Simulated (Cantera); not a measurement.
A Cantera script and what it prints.

```python
import numpy as np
import cantera as ct

gas_names = """
    C CN CO CO2 C2 CCN CNC C2N2 C2O C3 C3O2 C4 C4N2 C5 Fe FeC5O5 FeO N NCO NO NO2 NO3 N2 N2O O O2 O3
""".split()
cond_names = """
    C(gr) Fe(a) Fe(c) Fe(d) Fe(L) FeC5O5(L) FeO(s) FeO(L) Fe2O3(s) Fe3O4(s)
""".split()


def load(file, names, dense=False):
    # The tables refer to 1 bar. Condensed volumes are neglected.
    table = {s.name: s for s in ct.Species.list_from_file(file)}
    out = []
    for n in names:
        d = dict(table[n].input_data)
        d["thermo"] = dict(d["thermo"], **{"reference-pressure": 1e5})
        if dense:
            d["equation-of-state"] = {"model": "constant-volume", "density": "1e6 g/cm^3"}
        out.append(ct.Species.from_dict(d))
    return out


gas = ct.Solution(thermo="ideal-gas", species=load("nasa_gas.yaml", gas_names))
cond = {s.name: ct.Solution(thermo="fixed-stoichiometry", species=[s], name=s.name)
        for s in load("nasa_condensed.yaml", cond_names, dense=True)}
atoms = {
    'Fe3O4': {'Fe': 3, 'O': 4},
    'CO': {'C': 1, 'O': 1},
    'N2': {'N': 2},
}
top_T = {'C(gr)': 4500, 'Fe2O3(s)': 1830, 'Fe3O4(s)': 1870}  # K; cautious upper limits of use, not melting points


def equilibrate(T, P, feed):
    n = {}
    for name, mol in feed.items():
        for a, k in atoms[name].items():
            n[a] = n.get(a, 0.0) + k * mol
    gas.TPX = T, P, n
    mass = sum(n.values()) * gas.mean_molecular_weight
    gas.equilibrate("TP")
    valid = [c for c in cond.values() if c.min_temp <= T <= top_T.get(c.name, c.max_temp)]
    mix = ct.Mixture([(gas, mass / gas.mean_molecular_weight)] + [(c, 0.0) for c in valid])
    mix.T, mix.P = T, P
    mix.equilibrate("TP", solver="vcs", rtol=1e-11, max_steps=5000)
    return mix


results = []
P = 140000  # Pa
for T in [1123, 1198, 1273, 1348, 1423, 1498, 1573, 1648, 1723, 1798]:
    for m in [0.59, 0.79, 1.1, 1.4, 1.9, 2.6, 3.5, 4.6, 6.2, 8.4, 11, 15]:
        feed = {'Fe3O4': 1, 'CO': m, 'N2': 0.37}  # mol
        mix = equilibrate(T, P, feed)
        results.append((T, P, feed, dict(zip(mix.species_names, mix.species_moles))))

for T, P, feed, n in results:
    print(f"{T:7g} {feed['CO']:10.4g}  " + (" + ".join(c for c in cond_names if n.get(c, 0) > 1e-12) or "gas only"))
```

Result:

```
   1123       0.59  FeO(s) + Fe3O4(s)
   1123       0.79  FeO(s) + Fe3O4(s)
   1123        1.1  FeO(s)
   1123        1.4  FeO(s)
   1123        1.9  FeO(s)
   1123        2.6  FeO(s)
   1123        3.5  FeO(s)
   1123        4.6  FeO(s)
   1123        6.2  Fe(a) + FeO(s)
   1123        8.4  Fe(a) + FeO(s)
   1123         11  Fe(a) + FeO(s)
   1123         15  Fe(a) + FeO(s)
   1198       0.59  FeO(s) + Fe3O4(s)
   1198       0.79  FeO(s) + Fe3O4(s)
   1198        1.1  FeO(s)
   1198        1.4  FeO(s)
   1198        1.9  FeO(s)
   1198        2.6  FeO(s)
   1198        3.5  FeO(s)
   1198        4.6  FeO(s)
   1198        6.2  Fe(c) + FeO(s)
   1198        8.4  Fe(c) + FeO(s)
   1198         11  Fe(c) + FeO(s)
   1198         15  Fe(c) + FeO(s)
   1273       0.59  FeO(s) + Fe3O4(s)
   1273       0.79  FeO(s) + Fe3O4(s)
   1273        1.1  FeO(s)
   1273        1.4  FeO(s)
   1273        1.9  FeO(s)
   1273        2.6  FeO(s)
   1273        3.5  FeO(s)
   1273        4.6  FeO(s)
   1273        6.2  FeO(s)
   1273        8.4  Fe(c) + FeO(s)
   1273         11  Fe(c) + FeO(s)
   1273         15  Fe(c) + FeO(s)
   1348       0.59  FeO(s) + Fe3O4(s)
   1348       0.79  FeO(s) + Fe3O4(s)
   1348        1.1  FeO(s)
   1348        1.4  FeO(s)
   1348        1.9  FeO(s)
   1348        2.6  FeO(s)
   1348        3.5  FeO(s)
   1348        4.6  FeO(s)
   1348        6.2  FeO(s)
   1348        8.4  Fe(c) + FeO(s)
   1348         11  Fe(c) + FeO(s)
   1348         15  Fe(c) + FeO(s)
   1423       0.59  FeO(s) + Fe3O4(s)
   1423       0.79  FeO(s) + Fe3O4(s)
   1423        1.1  FeO(s)
   1423        1.4  FeO(s)
   1423        1.9  FeO(s)
   1423        2.6  FeO(s)
   1423        3.5  FeO(s)
   1423        4.6  FeO(s)
   1423        6.2  FeO(s)
   1423        8.4  Fe(c) + FeO(s)
   1423         11  Fe(c) + FeO(s)
   1423         15  Fe(c) + FeO(s)
   1498       0.59  FeO(s) + Fe3O4(s)
   1498       0.79  FeO(s) + Fe3O4(s)
   1498        1.1  FeO(s)
   1498        1.4  FeO(s)
   1498        1.9  FeO(s)
   1498        2.6  FeO(s)
   1498        3.5  FeO(s)
   1498        4.6  FeO(s)
   1498        6.2  FeO(s)
   1498        8.4  Fe(c) + FeO(s)
   1498         11  Fe(c) + FeO(s)
   1498         15  Fe(c) + FeO(s)
   1573       0.59  FeO(s) + Fe3O4(s)
   1573       0.79  FeO(s) + Fe3O4(s)
   1573        1.1  FeO(s)
   1573        1.4  FeO(s)
   1573        1.9  FeO(s)
   1573        2.6  FeO(s)
   1573        3.5  FeO(s)
   1573        4.6  FeO(s)
   1573        6.2  FeO(s)
   1573        8.4  Fe(c) + FeO(s)
   1573         11  Fe(c) + FeO(s)
   1573         15  Fe(c) + FeO(s)
   1648       0.59  FeO(s) + Fe3O4(s)
   1648       0.79  FeO(s) + Fe3O4(s)
   1648        1.1  FeO(s)
   1648        1.4  FeO(s)
   1648        1.9  FeO(s)
   1648        2.6  FeO(s)
   1648        3.5  FeO(s)
   1648        4.6  FeO(s)
   1648        6.2  FeO(s)
   1648        8.4  Fe(c) + FeO(s)
   1648         11  Fe(c) + FeO(s)
   1648         15  Fe(c) + FeO(s)
   1723       0.59  FeO(L) + Fe3O4(s)
   1723       0.79  FeO(L) + Fe3O4(s)
   1723        1.1  FeO(L)
   1723        1.4  FeO(L)
   1723        1.9  FeO(L)
   1723        2.6  FeO(L)
   1723        3.5  FeO(L)
   1723        4.6  FeO(L)
   1723        6.2  FeO(L)
   1723        8.4  FeO(L)
   1723         11  Fe(d) + FeO(L)
   1723         15  Fe(d) + FeO(L)
   1798       0.59  FeO(L) + Fe3O4(s)
   1798       0.79  FeO(L) + Fe3O4(s)
   1798        1.1  FeO(L)
   1798        1.4  FeO(L)
   1798        1.9  FeO(L)
   1798        2.6  FeO(L)
   1798        3.5  FeO(L)
   1798        4.6  FeO(L)
   1798        6.2  FeO(L)
   1798        8.4  FeO(L)
   1798         11  Fe(d) + FeO(L)
   1798         15  Fe(d) + FeO(L)
```

These are equilibrium values from Cantera (NASA tables, ideal gas, pure condensed phases), not measurements of a reactor. Mutual solubility and eutectic melting of coexisting phases are not modelled. The tables' stoichiometric FeO is somewhat more stable than real wüstite, so its field is too wide. FeO: taken at fixed stoichiometry.
